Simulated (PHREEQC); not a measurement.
PHREEQC input (ion-association model, wateq4f.dat):

```
SOLUTION_MASTER_SPECIES
  Tma  Tma+  0  Tma  74.145  # tetramethylammonium, taken as a free cation
SOLUTION_SPECIES
  Tma+ = Tma+
    -log_k 0
    -gamma 4.0 0
SOLUTION 1
  temp 25
  units mmol/kgw
  pH 7 charge
  Tma 39
  Al 39
  Na 39
END
```

Output (species under 1e-10 mol/kgw left out):

```
Initial solution 1.

-----------------------------Solution composition------------------------------

	Elements           Molality       Moles

	Al                3.900e-02   3.900e-02
	Na                3.900e-02   3.900e-02
	Tma               3.900e-02   3.900e-02

----------------------------Description of solution----------------------------

                                       pH  =  12.484      Charge balance
                                       pe  =   4.000
                        Activity of water  =   0.997
                 Ionic strength (mol/kgw)  =   7.800e-02
                       Mass of water (kg)  =   1.000e+00
                 Total alkalinity (eq/kg)  =   1.950e-01
                       Temperature (°C)  =  25.00
                  Electrical balance (eq)  =  -6.939e-18
 Percent error, 100*(Cat-|An|)/(Cat+|An|)  =  -0.00
                               Iterations  =  13
                                  Total H  = 1.112074e+02
                                  Total O  = 5.570122e+01

----------------------------Distribution of species----------------------------

                                               Log       Log       Log    mole V
   Species          Molality    Activity  Molality  Activity     Gamma  cm³/mol

   OH-             3.900e-02   3.043e-02    -1.409    -1.517    -0.108     (0)
   H2O             5.551e+01   9.973e-01     1.744    -0.001     0.000     18.07
Al            3.900e-02
   Al(OH)4-        3.900e-02   3.092e-02    -1.409    -1.510    -0.101     (0)
   Al(OH)3         5.302e-09   5.398e-09    -8.276    -8.268     0.008     (0)
Na            3.900e-02
   Na+             3.900e-02   3.110e-02    -1.409    -1.507    -0.098     (0)
Tma           3.900e-02
   Tma+            3.900e-02   3.068e-02    -1.409    -1.513    -0.104     (0)

------------------------------Saturation indices-------------------------------

  Phase               SI** log IAP   log K(298 K,   1 atm)

  Al(OH)3(a)       -2.13      8.67   10.80  Al(OH)3
  Boehmite          0.09      8.67    8.58  AlOOH
  Diaspore          1.79      8.67    6.88  AlOOH
  Gibbsite          0.56      8.67    8.11  Al(OH)3
  H2(g)           -32.97    -36.12   -3.15  H2
  H2O(g)           -1.51     -0.00    1.51  H2O
  O2(g)           -17.25    -20.15   -2.89  O2

**For a gas, SI = log10(fugacity). Fugacity = pressure * phi / 1 atm.
  For ideal gases, phi = 1.
```

No solid was allowed to form. Saturation is exceeded, for instance for Gibbsite (slow to form), Boehmite (slow to form); the values hold only as long as no solid forms. (CH3)4N+ isn't in the database: it is added as a free cation with an ion size of 4 Å. Rows of some solids may be left out of the saturation table. The pe isn't typed and stays at its default of 4, so the indices of metals, sulfur and redox gases mean little.
